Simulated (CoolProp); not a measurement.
The fluid at 293.15 K and 4.81 MPa is throttled through a valve to 3.35 MPa with no heat exchange. The same conditions are run with several fluids, on thermodynamics alone (safety and materials aside).

Model: reference Helmholtz-energy equation of state of each fluid (R407C: Lemmon 2003; R245ca: Zhou 2016; hydrogen sulfide: Lemmon 2006; R1234yf: Lemmon 2022; neopentane: Lemmon 2006), in CoolProp. Blends and air are pseudo-pure fits.

Task: Rank R407C, R245ca, hydrogen sulfide, R1234yf, neopentane by temperature change (K), highest first.

Result: neopentane (+0.5), R245ca (+0.4), R1234yf (+0.2), hydrogen sulfide (+0.1), R407C (+0.0)

```csv
fluid,final density (kg/m³)
R407C,1170
R245ca,1410
hydrogen sulfide,791
R1234yf,1130
neopentane,595
```
